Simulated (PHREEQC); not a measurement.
A made-up water analysis in mg/kgw, 30 °C, pH 1.92, pe 12.6: Na 433; K 0.664; Ca 294; Mg 255; Cl 705; S(6) as SO4 3190; Fe(3) 170; O(0) (dissolved oxygen) 1.86; Cu(2) 14.5; Ba 2.75; Sr 31.1.

Valence states are taken as typed.

Computed with PHREEQC (ion-association model, wateq4f.dat).

This is a speciation only: nothing precipitates in the calculation.

Problem. Estimate the ionic strength.

Solution. ionic strength 0.0854 mol/kgw.

Problem. In which forms is Ca present?

Solution. Ca+2 67 %, CaSO4 30 %, CaHSO4+ 2.9 % of the Ca.

Examples of supersaturated solids here: Barite, Celestite. Others may be too. Complexes and solids missing from the database can't appear.
